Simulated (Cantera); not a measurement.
What does this Cantera script print?

```python
import numpy as np
import cantera as ct

gas_names = """
    O2 CL2
""".split()
cond_names = """
    Sr(L) SrCL2(L) SrO(s)
""".split()


# ... load() reads the species with a 1 bar reference pressure and builds the phases ...
species = {s.name: s for s in load("nasa_gas.yaml", gas_names) + load("nasa_condensed.yaml", cond_names)}
T = 1600
g = {n: (s.thermo.h(T) - T * s.thermo.s(T)) / (ct.gas_constant * T * np.log(10)) for n, s in species.items()}
valid = cond_names  # the entries whose range holds T


def stable(la, lb):
    # potentials (over RT ln 10) of the two non-metals from log10 p(O2) and log10 p(CL2) in bar
    mu = {}
    mu["O"] = (g["O2"] + la) / 2
    mu["Cl"] = (g["CL2"] + lb) / 2
    cost = {}
    for n in valid:
        c = species[n].composition
        cost[n] = (g[n] - sum(c.get(e, 0) * m for e, m in mu.items())) / c["Sr"]
    return min(cost, key=cost.get)


results = []
for lb in [0, -1.9, -3.8, -5.8, -7.7, -9.6, -11.5, -13.5, -15.4, -17.3, -19.2, -21.2, -23.1, -25]:
    row = [stable(la, lb) for la in [-16, -15.3, -14.5, -13.8, -13, -12.3, -11.6, -10.8, -10.1, -9.3, -8.6, -7.9, -7.1, -6.4, -5.7, -4.9, -4.2, -3.4, -2.7, -2, -1.2, -0.5, 0.3, 1]]
    results.append(row)
    print(f"{lb:6.1f}  " + " ".join(f"{valid.index(n):x}" for n in row))
print("key: " + ", ".join(f"{i:x} {n}" for i, n in enumerate(valid)))
```

It prints:

```
   0.0  1 1 1 1 1 1 1 1 1 1 1 1 1 1 1 1 1 1 1 1 1 1 1 1
  -1.9  1 1 1 1 1 1 1 1 1 1 1 1 1 1 1 1 1 1 1 1 1 1 1 1
  -3.8  1 1 1 1 1 1 1 1 1 1 1 1 1 1 1 1 1 1 1 1 1 1 1 1
  -5.8  1 1 1 1 1 1 1 1 1 1 1 1 1 1 1 1 1 1 1 1 1 2 2 2
  -7.7  1 1 1 1 1 1 1 1 1 1 1 1 1 1 1 1 2 2 2 2 2 2 2 2
  -9.6  1 1 1 1 1 1 1 1 1 1 1 2 2 2 2 2 2 2 2 2 2 2 2 2
 -11.5  1 1 1 1 1 1 2 2 2 2 2 2 2 2 2 2 2 2 2 2 2 2 2 2
 -13.5  1 2 2 2 2 2 2 2 2 2 2 2 2 2 2 2 2 2 2 2 2 2 2 2
 -15.4  2 2 2 2 2 2 2 2 2 2 2 2 2 2 2 2 2 2 2 2 2 2 2 2
 -17.3  2 2 2 2 2 2 2 2 2 2 2 2 2 2 2 2 2 2 2 2 2 2 2 2
 -19.2  2 2 2 2 2 2 2 2 2 2 2 2 2 2 2 2 2 2 2 2 2 2 2 2
 -21.2  2 2 2 2 2 2 2 2 2 2 2 2 2 2 2 2 2 2 2 2 2 2 2 2
 -23.1  2 2 2 2 2 2 2 2 2 2 2 2 2 2 2 2 2 2 2 2 2 2 2 2
 -25.0  2 2 2 2 2 2 2 2 2 2 2 2 2 2 2 2 2 2 2 2 2 2 2 2
key: 0 Sr(L), 1 SrCL2(L), 2 SrO(s)
```

Standard-state values (1 bar) from the NASA 1993 polynomials, evaluated with Cantera. Not in the tables: the peroxide, oxide halides.
